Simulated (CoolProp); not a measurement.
A single-stage vapour-compression cycle with the fluid: evaporating at 296.15 K (dew point), condensing at 355.15 K (bubble point), superheat 2 K, subcooling 8 K, compressor efficiency 0.6, no pressure losses. The same conditions are run with several fluids, on thermodynamics alone (safety and materials aside).

Computed with CoolProp (reference Helmholtz-energy equation of state of each fluid (isobutane: Bücker 2006; R134a: Tillner-Roth 1994; R1234ze(E): Thol 2016; R236FA: Pan 2012; R22: Kamei 1995; n-perfluorobutane: Gao 2022)).

```tsv
fluid	cooling COP	pressure ratio	discharge temperature (K)	refrigerating effect (kJ/kg)	volumetric capacity (kJ/m³)
isobutane	2.21	___	363.7	201	1720
R134a	2.05	___	___	103	3090
R1234ze(E)	2.06	___	368.7	94.7	2320
R236FA	___	5.14	359.5	81.8	___
R22	2.06	3.85	400.1	___	4780
n-perfluorobutane	1.45	4.82	355.2	29.6	783
```

Q: Complete the blanks.

A: 
- isobutane, pressure ratio: 4.23
- R134a, pressure ratio: 4.38
- R134a, discharge temperature (K): 377.0
- R1234ze(E), pressure ratio: 4.47
- R236FA, cooling COP: 2.10
- R236FA, volumetric capacity (kJ/m³): 1400
- R22, refrigerating effect (kJ/kg): 116

The compression ends wet for: n-perfluorobutane.
